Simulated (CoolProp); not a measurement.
A single-stage vapour-compression cycle with the fluid: evaporating at 243.15 K (dew point), condensing at 278.15 K (bubble point), superheat 5 K, subcooling 5 K, compressor efficiency 0.8, no pressure losses. The same conditions are run with several fluids, on thermodynamics alone (safety and materials aside).

The numbers come from the reference Helmholtz-energy equation of state of each fluid (CH3F (R41): Lemmon 2006; propane: Lemmon 2009; hydrogen sulfide: Lemmon 2006; propylene: Lemmon 2013; R1234ze(E): Thol 2016; carbonyl sulfide: Lemmon 2006) in CoolProp.

```
fluid             cooling COP  pressure ratio  discharge temperature (K)  refrigerating effect (kJ/kg)  volumetric capacity (kJ/m³)
----------------  -----------  --------------  -------------------------  ----------------------------  ---------------------------
CH3F (R41)               4.54            2.84                      326.6                           343                         5410
propane                  4.98            3.28                      299.1                           348                          ___
hydrogen sulfide         4.82            3.13                      346.9                           452                         3010
propylene                4.95            3.20                      304.1                           ___                         1620
R1234ze(E)                ___            4.24                      292.4                           167                          580
carbonyl sulfide         4.92            3.18                      331.2                           ___                         1890
```

Q: Complete the blanks.

A: 
- propane, volumetric capacity (kJ/m³): 1310
- propylene, refrigerating effect (kJ/kg): 355
- R1234ze(E), cooling COP: 5.00
- carbonyl sulfide, refrigerating effect (kJ/kg): 261
